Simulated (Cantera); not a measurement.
Feed: 1 mol C₂H₆, 0.046 mol O₂, 2.6 mol N₂, equilibrated at 57.0 mbar.

These are equilibrium values from Cantera (NASA tables, ideal gas, pure condensed phases), not measurements of a reactor. Candidate condensed phases: C, C₆H₆, C₇H₈, C₈H₁₈, H₂O; 169 gas species. Ions and electrons are included (thermal ionisation). Kinetics and transport are ignored. All values below are at 2227 °C.

Base state: H₂ 0.451, N₂ 0.423, H 0.0707, HCN 0.0309, CO 0.0156, C₂H₂ (acetylene) 0.00488, HNC 0.00362, CN 0.000281 (mole fractions); condensed: C(graphite).

Question: What changes in the equilibrium state with this change: pressure from 57.0 mbar to 27.0 mbar?

Answer: 
```tsv
species	before	after
H₂	0.451	0.429
N₂	0.423	0.417
H	0.0707	0.100
HCN	0.0309	0.0299
CO	0.0156	0.0153
C₃	8.72e-6	1.84e-5
CN	0.000281	0.000405
C₂H	5.49e-5	7.78e-5
C₄H₂	2.18e-5	2.07e-5
C(graphite), mol	1.64	1.65
```

Question: What changes in the equilibrium state with this change: pressure from 57.0 mbar to 29.0 bar?

Answer: 
```json
[
 {"species": "H₂", "before": "0.451", "after": "0.499"},
 {"species": "N₂", "before": "0.423", "after": "0.438"},
 {"species": "HCN", "before": "0.0309", "after": "0.0331"},
 {"species": "H", "before": "0.0707", "after": "0.00330"},
 {"species": "CO", "before": "0.0156", "after": "0.0162"},
 {"species": "C₂H₄", "before": "9.10e-8", "after": "5.67e-5"},
 {"species": "CH₄", "before": "1.74e-6", "after": "0.00108"},
 {"species": "C(graphite), mol", "before": "1.64", "after": "1.63"}
]
```
